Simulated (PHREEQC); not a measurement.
Consider water at 25 °C with 2.4 mol/kgw K2CO3, 3 mol/kgw KCl and 0.0007 mol/kgw H4SiO4. Closed to the air; pH follows from the charge balance.

The numbers come from PHREEQC with the Pitzer model, pitzer.dat.

Question: Give the saturation index SI = log(IAP/K) of Sylvite (KCl), Kalicinite (KHCO3), SiO2(a) (SiO2), before anything precipitates. Which could form?

Answer: Sylvite +0.09; Kalicinite -2.20; SiO2(a) -4.36. Supersaturated: Sylvite. (pH 12.44.)

In brines, pH and single-ion activities rest on the MacInnes convention.
